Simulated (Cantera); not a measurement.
A Cantera script and its output.

```python
import numpy as np
import cantera as ct

gas = ct.Solution("gri30.yaml")


def delay(T, t_max=10):
    gas.TPX = T, 120000, {'C2H4': 2, 'O2': 3, 'N2': 11.1}
    reactor = ct.IdealGasConstPressureReactor(gas, clone=False)
    net = ct.ReactorNet([reactor])
    net.rtol, net.atol = 1e-8, 1e-16
    while net.time < t_max:
        t_old, T_old = net.time, reactor.T
        net.step()
        if reactor.T > T + 400:  # ignition: a rise of 400 K
            return t_old + (T + 400 - T_old) / (reactor.T - T_old) * (net.time - t_old)
    return np.nan


taus = []
for T in [1250, 1350, 1450, 1550, 1650, 1750, 1850]:
    taus.append(delay(T))
    print(f"T0 = {T:6g} K   tau = {taus[-1]:.4e} s")
```

Output:

```
T0 =   1250 K   tau = 1.9908e-04 s
T0 =   1350 K   tau = 5.6796e-05 s
T0 =   1450 K   tau = 2.9252e-05 s
T0 =   1550 K   tau = 1.8574e-05 s
T0 =   1650 K   tau = 1.3103e-05 s
T0 =   1750 K   tau = 9.8467e-06 s
T0 =   1850 K   tau = 7.7082e-06 s
```

Cantera simulation using GRI-Mech 3.0 (53 species, 325 reactions); the numbers are that mechanism's predictions, not measurements. GRI-Mech 3.0 was tuned for natural gas; its chemistry of ethylene as a main component is partial and can be far from experiment.
